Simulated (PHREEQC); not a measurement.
## Hard or scaling water: an equilibrium model

Solution (50 °C): 1 mmol/kgw BaCl2, 0.59 mmol/kgw Na2SO4 and 0.042 mmol/kgw MgSO4. Closed to the air; pH follows from the charge balance.

The numbers come from PHREEQC with the ion-association model, phreeqc.dat.

```yaml
ionic_strength: 0.00443 mol/kgw
specific_conductance: 616 µS/cm
```

| species | molality | activity | log γ |
|---|---|---|---|
| Cl- | 0.00200 | 0.00185 | -0.033 |
| Na+ | 0.00118 | 0.00109 | -0.032 |
| Ba+2 | 0.000878 | 0.000651 | -0.130 |
| SO4-2 | 0.000503 | 0.000374 | -0.128 |
| BaSO4 | 0.000122 | 0.000122 | 0.000 |
| Mg+2 | 3.75e-5 | 2.81e-5 | -0.126 |
| MgSO4 | 4.46e-6 | 4.46e-6 | 0.000 |
| NaSO4- | 2.55e-6 | 2.37e-6 | -0.032 |

This is a speciation only: nothing precipitates in the calculation. Examples of supersaturated solids here: Barite. Others may be too. Away from 25 °C the constants follow the database's enthalpies or fits; those with neither stay at their 25 °C values.
